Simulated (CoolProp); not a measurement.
The fluid at 219.95 K and 0.196 MPa is throttled through a valve to 0.0149 MPa with no heat exchange. The same conditions are run with several fluids, on thermodynamics alone (safety and materials aside).

Model: reference Helmholtz-energy equation of state of each fluid (R1224YDZ: Akasaka 2023; n-perfluorobutane: Gao 2022; isopentane: Lemmon 2006; R22: Kamei 1995; R1336mzz(E): Akasaka 2023), in CoolProp.

| fluid | temperature change (K) | final phase | final density (kg/m³) |
|---|---|---|---|
| R1224YDZ | +0.1 | liquid | ? |
| n-perfluorobutane | +0.1 | liquid | 1770 |
| isopentane | +0.1 | liquid | ? |
| R22 | ? | two-phase, vapour fraction 0.091 | 8.59 |
| R1336mzz(E) | +0.1 | liquid | 1530 |

Q: Some entries are withheld; supply them.

A: 
- R1224YDZ, final density (kg/m³): 1560
- isopentane, final density (kg/m³): 689
- R22, temperature change (K): -21.6
